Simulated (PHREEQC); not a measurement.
PHREEQC input (ion-association model, wateq4f.dat):

```
SOLUTION 1
  temp 80
  units mmol/kgw
  pH 7 charge
  B 35
  Cl 0.099
  Na 0.099
END
```

Output (species under 1e-08 mol/kgw left out):

```
Initial solution 1.

-----------------------------Solution composition------------------------------

	Elements           Molality       Moles

	B                 3.500e-02   3.500e-02
	Cl                9.900e-05   9.900e-05
	Na                9.900e-05   9.900e-05

----------------------------Description of solution----------------------------

                                       pH  =   5.163      Charge balance
                                       pe  =   4.000
                        Activity of water  =   0.999
                 Ionic strength (mol/kgw)  =   1.060e-04
                       Mass of water (kg)  =   1.000e+00
                 Total alkalinity (eq/kg)  =  -2.943e-14
                       Temperature (°C)  =  80.00
                  Electrical balance (eq)  =   2.943e-14
 Percent error, 100*(Cat-|An|)/(Cat+|An|)  =   0.00
                               Iterations  =   7
                                  Total H  = 1.111174e+02
                                  Total O  = 5.561122e+01

----------------------------Distribution of species----------------------------

                                               Log       Log       Log    mole V
   Species          Molality    Activity  Molality  Activity     Gamma  cm³/mol

   H+              6.965e-06   6.874e-06    -5.157    -5.163    -0.006      0.00
   OH-             3.600e-08   3.552e-08    -7.444    -7.450    -0.006     (0)
   H2O             5.551e+01   9.994e-01     1.744    -0.000     0.000     18.54
B             3.500e-02
   H3BO3           3.499e-02   3.499e-02    -1.456    -1.456     0.000     (0)
   H2BO3-          6.929e-06   6.836e-06    -5.159    -5.165    -0.006     (0)
Cl            9.900e-05
   Cl-             9.900e-05   9.769e-05    -4.004    -4.010    -0.006     (0)
Na            9.900e-05
   Na+             9.900e-05   9.769e-05    -4.004    -4.010    -0.006     (0)

------------------------------Saturation indices-------------------------------

  Phase               SI** log IAP   log K(353 K,   1 atm)

  H2(g)           -18.33    -21.68   -3.35  H2
  H2O(g)           -0.31     -0.00    0.31  H2O
  Halite           -9.71     -8.02    1.69  NaCl
  O2(g)           -30.94    -34.04   -3.11  O2

**For a gas, SI = log10(fugacity). Fugacity = pressure * phi / 1 atm.
  For ideal gases, phi = 1.
```

No solid was allowed to form. Constants without temperature data keep their 25 °C values here. Rows of some solids may be left out of the saturation table. The pe isn't typed and stays at its default of 4, so the indices of metals, sulfur and redox gases mean little. Solids whose constants lack an enthalpy keep their 25 °C log K in the table.
